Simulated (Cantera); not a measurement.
Cantera run:

```python
import numpy as np
import cantera as ct

gas_names = """
    O2 H2O
""".split()
cond_names = """
    Fe(a) FeO(s) Fe(OH)2(s) Fe(OH)3(s) Fe2O3(s) Fe3O4(s)
""".split()


# ... load() reads the species with a 1 bar reference pressure and builds the phases ...
species = {s.name: s for s in load("nasa_gas.yaml", gas_names) + load("nasa_condensed.yaml", cond_names)}
T = 1100
g = {n: (s.thermo.h(T) - T * s.thermo.s(T)) / (ct.gas_constant * T * np.log(10)) for n, s in species.items()}
valid = cond_names  # the entries whose range holds T


def stable(la, lb):
    # potentials (over RT ln 10) of the two non-metals from log10 p(O2) and log10 p(H2O) in bar
    mu = {}
    mu["O"] = (g["O2"] + la) / 2
    mu["H"] = (g["H2O"] + lb - 1 * mu["O"]) / 2
    cost = {}
    for n in valid:
        c = species[n].composition
        cost[n] = (g[n] - sum(c.get(e, 0) * m for e, m in mu.items())) / c["Fe"]
    return min(cost, key=cost.get)


results = []
for lb in [0, -1.1, -2.2, -3.2, -4.3, -5.4, -6.5, -7.6, -8.7, -9.8, -10.8, -11.9, -13]:
    row = [stable(la, lb) for la in [-39, -36.4, -33.8, -31.2, -28.6, -26, -23.4, -20.8, -18.2, -15.6, -13, -10.4, -7.8, -5.2, -2.6, 0]]
    results.append(row)
    print(f"{lb:6.1f}  " + " ".join(f"{valid.index(n):x}" for n in row))
print("key: " + ", ".join(f"{i:x} {n}" for i, n in enumerate(valid)))
```

Result:

```
   0.0  0 0 0 0 0 0 0 0 1 1 5 5 4 4 4 4
  -1.1  0 0 0 0 0 0 0 0 1 1 5 5 4 4 4 4
  -2.2  0 0 0 0 0 0 0 0 1 1 5 5 4 4 4 4
  -3.2  0 0 0 0 0 0 0 0 1 1 5 5 4 4 4 4
  -4.3  0 0 0 0 0 0 0 0 1 1 5 5 4 4 4 4
  -5.4  0 0 0 0 0 0 0 0 1 1 5 5 4 4 4 4
  -6.5  0 0 0 0 0 0 0 0 1 1 5 5 4 4 4 4
  -7.6  0 0 0 0 0 0 0 0 1 1 5 5 4 4 4 4
  -8.7  0 0 0 0 0 0 0 0 1 1 5 5 4 4 4 4
  -9.8  0 0 0 0 0 0 0 0 1 1 5 5 4 4 4 4
 -10.8  0 0 0 0 0 0 0 0 1 1 5 5 4 4 4 4
 -11.9  0 0 0 0 0 0 0 0 1 1 5 5 4 4 4 4
 -13.0  0 0 0 0 0 0 0 0 1 1 5 5 4 4 4 4
key: 0 Fe(a), 1 FeO(s), 2 Fe(OH)2(s), 3 Fe(OH)3(s), 4 Fe2O3(s), 5 Fe3O4(s)
```

Source: NASA polynomial tables (part measured, part estimated), evaluated in Cantera. FeO: taken at fixed stoichiometry. Part of the grid cannot be reached: there another gas would pass 10 bar, or a non-metal would condense.
